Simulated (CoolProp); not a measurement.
A simple Rankine cycle with diethyl ether: condensing at 323.15 K, boiler at 1 MPa, turbine inlet 395 K, turbine efficiency 0.9, pump efficiency 0.7, no recuperator. Each further row changes one setting.

The numbers come from the reference Helmholtz-energy equation of state, Thol 2014 in CoolProp.

```json
[
 {"case": "as stated", "thermal efficiency (%)": "12.7", "net work (kJ/kg)": "56.9", "heat in (kJ/kg)": "449", "turbine exit temperature (K)": "349.1", "volume ratio over the turbine": "6.23"},
 {"case": "turbine inlet 415 K", "thermal efficiency (%)": "12.5", "net work (kJ/kg)": "61.8", "heat in (kJ/kg)": "495", "turbine exit temperature (K)": "370.7", "volume ratio over the turbine": "6.03"},
 {"case": "condensing temperature 315.15 K", "thermal efficiency (%)": "14.0", "net work (kJ/kg)": "65.4", "heat in (kJ/kg)": "468", "turbine exit temperature (K)": "343.5", "volume ratio over the turbine": "8.03"},
 {"case": "boiler pressure 0.7 MPa", "thermal efficiency (%)": "10.4", "net work (kJ/kg)": "48.2", "heat in (kJ/kg)": "462", "turbine exit temperature (K)": "360.7", "volume ratio over the turbine": "4.14"},
 {"case": "turbine efficiency 0.8", "thermal efficiency (%)": "11.2", "net work (kJ/kg)": "50.3", "heat in (kJ/kg)": "449", "turbine exit temperature (K)": "352.6", "volume ratio over the turbine": "6.30"}
]
```
